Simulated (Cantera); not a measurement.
**Stirred combustor or abatement burner**

A perfectly stirred reactor is fed with C2H4 : O2 : N2 = 1 : 1.88 : 7.05 (molar parts), equivalence ratio 1.6, at 0.290 bar; it is adiabatic with a 375 K inlet, and is followed from long to short residence time, starting on the burning branch (τ in s: 0.08, 0.042, 0.022, 0.012, 0.0061, 0.0032, 0.0017, 0.00089, 0.00047, 0.00025, 0.00013, 6.8e-05, 3.6e-05).

Computed with Cantera and GRI-Mech 3.0 (53 species, 325 reactions). GRI-Mech 3.0 was tuned for natural gas; its chemistry of ethylene as a main component is partial and can be far from experiment.

| τ (s) | T (K) | x C2H4 | x O2 | x CH2 | x NO | x CH4 | x HCN | x H2O |
|---|---|---|---|---|---|---|---|---|
| 0.080 | 2139 | 4.75e-6 | 0.000153 | 1.11e-6 | 0.000299 | 3.99e-6 | 1.59e-5 | 0.111 |
| 0.042 | 2130 | 7.97e-6 | 0.000224 | 1.75e-6 | 0.000304 | 4.97e-6 | 2.37e-5 | 0.111 |
| 0.022 | 2121 | 1.38e-5 | 0.000330 | 2.84e-6 | 0.000303 | 6.67e-6 | 3.58e-5 | 0.110 |
| 0.012 | 2113 | 2.35e-5 | 0.000481 | 4.58e-6 | 0.000299 | 9.46e-6 | 5.34e-5 | 0.110 |
| 0.0061 | 2104 | 4.41e-5 | 0.000761 | 8.00e-6 | 0.000290 | 1.50e-5 | 8.41e-5 | 0.110 |
| 0.0032 | 2095 | 8.24e-5 | 0.00124 | 1.38e-5 | 0.000274 | 2.42e-5 | 0.000125 | 0.110 |
| 0.0017 | 2082 | 0.000155 | 0.00207 | 2.34e-5 | 0.000249 | 3.91e-5 | 0.000169 | 0.110 |
| 0.00089 | 2062 | 0.000304 | 0.00362 | 3.91e-5 | 0.000209 | 6.28e-5 | 0.000196 | 0.110 |
| 0.00047 | 2025 | 0.000617 | 0.00653 | 6.28e-5 | 0.000155 | 9.91e-5 | 0.000182 | 0.111 |
| 0.00025 | 1954 | 0.00139 | 0.0126 | 9.56e-5 | 8.91e-5 | 0.000167 | 0.000127 | 0.109 |
| 0.00013 | 375 | 0.101 | 0.189 | <1e-12 | <1e-12 | <1e-12 | <1e-12 | <1e-12 |
| 6.8e-5 | 375 | 0.101 | 0.189 | <1e-12 | <1e-12 | <1e-12 | <1e-12 | <1e-12 |
| 3.6e-5 | 375 | 0.101 | 0.189 | <1e-12 | <1e-12 | <1e-12 | <1e-12 | <1e-12 |
x: mole fraction; the columns are a selection and need not sum to one.
